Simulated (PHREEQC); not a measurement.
0.012 g of hydrous ferric oxide (600 m²/g; 0.2 weak and 0.005 strong sites per Fe, Dzombak-Morel constants, diffuse double layer) in 1 kg of water with 0.05 mol/kgw of an inert sodium salt and 7.7e-07 mol/kgw NaAsO2 and 3.9e-06 mol/kgw NaH2PO4, at 25 °C; the pH is set by adding NaOH or the inert anion's acid. No oxygen is let in. No CO2 enters from the air. Nothing may precipitate in this run.

Base run: PHREEQC, ion-association model, wateq4f.dat. Each further column changes one thing. The table gives As sorbed (%).

```tsv
pH	base	no electrostatic term (-no_edl)	background salt from 0.05 to 0.005 mol/kgw	oxide from 0.012 to 0.06 g/kgw	2.7e-05 mol/kgw NiCl2 added
4	44.2	0.3	67.5	86.5	44.2
4.67	62.4	1.6	74.1	92.7	62.4
5.33	71.8	6.7	77.1	94.9	71.8
6.67	78.4	54.5	79.1	96.1	78.5
7.33	79.7	75.6	79.6	96.2	78.4
8	80.9	81.1	80.5	96.0	70.5
8.67	78.5	73.6	78.8	94.9	43.8
9.33	64.3	39.5	66.4	90.1	12.1
10.67	9.3	4.0	12.0	33.9	1.4
11.33	1.7	7.9	2.6	7.8	0.4
12	0.2	16.0	0.3	0.9	0.1
```

H3PO4, which wateq4f.dat lacks, is added to it with the constant of phreeqc.dat. In at least one series the solution becomes supersaturated in solids that the run did not let form, among them Ni(OH)2. The database has no phosphate complexes of Ni.
